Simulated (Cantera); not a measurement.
A counterflow diffusion flame at 1.01 bar, nozzles 20 mm apart: fuel side C2H6 : N2 = 1 : 0.81 (molar parts) at 575 K, oxidiser side O2 : N2 = 0.2 : 0.8 (molar parts) at 500 K, fuel mass flux 1.1 times the oxidiser's; mixture-averaged transport, no radiation.

Detailed kinetics in Cantera: GRI-Mech 3.0 (53 species, 325 reactions). GRI-Mech 3.0 has no aromatics or soot, which form on the fuel side of real flames. The maximum strain rate includes the flame's own expansion and is several times the mean.

x: mole fraction; the columns are a selection and need not sum to one.

```csv
oxidiser flux (kg/m²/s),max strain (1/s),mean strain (1/s),T max (K),peak x OH,peak x H,peak x NO,peak x CO,peak x C2H2
0.25,203,40.1,2014,0.00650,0.00401,0.000225,0.0538,0.0328
0.32,253,51.3,1998,0.00648,0.00421,0.000214,0.0538,0.0315
0.42,324,67.3,1982,0.00643,0.00443,0.000201,0.0537,0.0301
0.53,401,84.9,1968,0.00638,0.00460,0.000188,0.0537,0.0288
0.68,503,109,1955,0.00633,0.00478,0.000175,0.0538,0.0276
0.87,629,139,1939,0.00622,0.00493,?,0.0540,0.0261
1.1,779,176,1924,0.00609,0.00505,?,0.0543,0.0247
1.4,970,224,1907,0.00591,0.00514,?,0.0547,0.0230
1.8,1220,288,1887,0.00567,0.00517,?,0.0554,0.0210
2.4,1580,385,1859,0.00529,0.00510,?,0.0566,0.0184
```

Q: What belongs in the gaps?

A: 
- 0.87, peak x NO: 0.000158
- 1.1, peak x NO: 0.000142
- 1.4, peak x NO: 0.000124
- 1.8, peak x NO: 0.000103
- 2.4, peak x NO: 7.87e-5
